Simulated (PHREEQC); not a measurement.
Predominance of Al at 25 °C: total Al 2e-05 mol/kgw, in an inert sodium salt; pH is set by adding NaOH or an inert acid, and the ionic strength runs from 0.0011 to 0.13 mol/kgw over the map. No CO2 enters from the air. The second axis is log10 of total F in mol/kgw; Al is present as Al, under 0.21 atm of O2. Only these solids could form: Gibbsite.  Each point names the form that holds most of the Al.

The numbers come from PHREEQC with the ion-association model, wateq4f.dat.

Problem. Which form predominates at each of these points? (1) pH 1, log total F -2.6; (2) pH 5, log total F -3.1; (3) pH 6.33, log total F -6.1; (4) pH 3.67, log total F -2.6.

Solution. (1) AlF2+; (2) AlF3 (aq); (3) Gibbsite (solid); (4) AlF3 (aq).

Phases and species missing from the database can't appear, and slow reactions may keep a real system off this map. Fluoro complexes past AlF4- and FeF3 are missing from the database.
